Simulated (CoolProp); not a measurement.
The fluid at 353.41 K and 0.352 MPa is throttled through a valve to 0.142 MPa with no heat exchange. The same conditions are run with several fluids, on thermodynamics alone (safety and materials aside).

Values from CoolProp's reference Helmholtz-energy equation of state of each fluid (R141b: Lemmon 2006; sulfur hexafluoride: Guder 2009; CF3OCH3 (HFE-143m): Akasaka 2012; chlorine: Thol 2021; R404A: Lemmon 2003). Blends and air are pseudo-pure fits.

```
fluid                temperature change (K)  final density (kg/m³)
-------------------  ----------------------  ---------------------
R141b                            (withheld)             (withheld)
sulfur hexafluoride              (withheld)             (withheld)
CF3OCH3 (HFE-143m)               (withheld)                   4.97
chlorine                               -4.2                   3.50
R404A                            (withheld)                   4.81
```

### Question
Complete the blanks.

### Answer

- R141b, temperature change (K): -5.4
- R141b, final density (kg/m³): 5.94
- sulfur hexafluoride, temperature change (K): -1.3
- sulfur hexafluoride, final density (kg/m³): 7.15
- CF3OCH3 (HFE-143m), temperature change (K): -2.9
- R404A, temperature change (K): -2.1
